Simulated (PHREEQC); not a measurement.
Part of a PHREEQC output (Pitzer model, pitzer.dat) (species under 1e-09 mol/kgw left out):

```
Initial solution 1.

-----------------------------Solution composition------------------------------

	Elements           Molality       Moles

	Cl                1.137e-01   1.137e-01
	Li                1.100e-01   1.100e-01
	Na                3.600e-03   3.600e-03
	S(6)              1.800e-03   1.800e-03

----------------------------Description of solution----------------------------

                                       pH  =   2.544      Charge balance
                                       pe  =   4.000
    Specific Conductance (µS/cm,  25°C)  = 11987
                        Density (g/cm³)  =   1.00050
                               Volume (L)  =   1.00456
                        Activity of water  =   0.996
                 Ionic strength (mol/kgw)  =   1.187e-01
                       Mass of water (kg)  =   1.000e+00
                 Total alkalinity (eq/kg)  =  -3.700e-03
                       Temperature (°C)  =  25.00
                           Pressure (atm)  = 10.00
                  Electrical balance (eq)  =   1.266e-13
 Percent error, 100*(Cat-|An|)/(Cat+|An|)  =   0.00
                               Iterations  =  14
                         Gamma iterations  =   3
                      Osmotic coefficient  =   0.93812
                         Density of water  =   0.99745
                                  Total H  = 1.110161e+02
                                  Total O  = 5.551342e+01

----------------------------Distribution of species----------------------------

                                                    MacInnes  MacInnes
                                MacInnes       Log       Log       Log    mole V
   Species          Molality    Activity  Molality  Activity     Gamma  cm³/mol

   H+              3.519e-03   2.858e-03    -2.454    -2.544    -0.090      0.00
   H2O             5.551e+01   9.961e-01     1.744    -0.002     0.000     18.06
Cl            1.137e-01
   Cl-             1.137e-01   8.591e-02    -0.944    -1.066    -0.122     18.37
Li            1.100e-01
   Li+             1.100e-01   8.916e-02    -0.959    -1.050    -0.091     -1.10
Na            3.600e-03
   Na+             3.600e-03   2.855e-03    -2.444    -2.544    -0.101     -1.03
S(6)          1.800e-03
   SO4-2           1.619e-03   4.695e-04    -2.791    -3.328    -0.538     16.09
   HSO4-           1.809e-04   1.267e-04    -3.743    -3.897    -0.155     40.54

------------------------------Saturation indices-------------------------------

  Phase               SI** log IAP   log K(298 K,  10 atm)

  H2O(g)           -1.50     -0.00    1.50  H2O
  Halite           -5.19     -3.61    1.58  NaCl
  Mirabilite       -7.20     -8.43   -1.24  Na2SO4:10H2O
  Thenardite       -8.12     -8.42   -0.29  Na2SO4

**For a gas, SI = log10(fugacity). Fugacity = pressure * phi / 1 atm.
  For ideal gases, phi = 1.
```

Task: What share of the S does its main species hold, and what mean charge does dissolved S carry?

Result: SO4-2 holds 90 % of the S; over all its species the charge per S is -1.90.

This is a speciation only: nothing precipitates in the calculation. Rows of some solids may be left out of the saturation table. The pe isn't typed and stays at its default of 4, so the indices of metals, sulfur and redox gases mean little.
